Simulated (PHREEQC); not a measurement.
4.2 g of hydrous ferric oxide (600 m²/g; 0.2 weak and 0.005 strong sites per Fe, Dzombak-Morel constants, diffuse double layer) in 1 kg of water with 0.3 mol/kgw of an inert sodium salt and 0.0081 mol/kgw ZnSO4 and 0.0017 mol/kgw CdCl2, at 25 °C; the pH is set by adding NaOH or the inert anion's acid. Oxygen alone is held at its pressure in air (log pO2 = -0.68). CO2 from the air is kept out. No solid was allowed to form.

Computed with PHREEQC (ion-association model, wateq4f.dat).

```json
[
 {"pH": "4", "S sorbed (%)": "39.8", "Zn sorbed (%)": "0.3", "Cd sorbed (%)": "0.1"},
 {"pH": "4.38", "S sorbed (%)": "39.3", "Zn sorbed (%)": "1.1", "Cd sorbed (%)": "0.3"},
 {"pH": "5.12", "S sorbed (%)": "36.0", "Zn sorbed (%)": "4.0", "Cd sorbed (%)": "0.9"},
 {"pH": "5.5", "S sorbed (%)": "32.4", "Zn sorbed (%)": "9.4", "Cd sorbed (%)": "1.6"},
 {"pH": "5.88", "S sorbed (%)": "27.9", "Zn sorbed (%)": "25.2", "Cd sorbed (%)": "4.2"},
 {"pH": "6.62", "S sorbed (%)": "22.2", "Zn sorbed (%)": "63.2", "Cd sorbed (%)": "16.9"},
 {"pH": "7", "S sorbed (%)": "21.1", "Zn sorbed (%)": "72.6", "Cd sorbed (%)": "23.7"},
 {"pH": "7.38", "S sorbed (%)": "19.7", "Zn sorbed (%)": "77.7", "Cd sorbed (%)": "29.1"},
 {"pH": "8.12", "S sorbed (%)": "13.9", "Zn sorbed (%)": "81.5", "Cd sorbed (%)": "35.9"},
 {"pH": "8.5", "S sorbed (%)": "9.7", "Zn sorbed (%)": "80.5", "Cd sorbed (%)": "40.3"},
 {"pH": "8.88", "S sorbed (%)": "5.5", "Zn sorbed (%)": "75.6", "Cd sorbed (%)": "51.3"},
 {"pH": "9.62", "S sorbed (%)": "0.8", "Zn sorbed (%)": "57.0", "Cd sorbed (%)": "87.5"},
 {"pH": "10", "S sorbed (%)": "0.2", "Zn sorbed (%)": "49.6", "Cd sorbed (%)": "95.8"}
]
```

Along this series the solution becomes supersaturated in solids that the run did not let form, among them Zn(OH)2-e, Zn4(OH)6SO4, Zn5(OH)8Cl2, Cd(OH)2. Complexes and solids missing from the database can't appear.
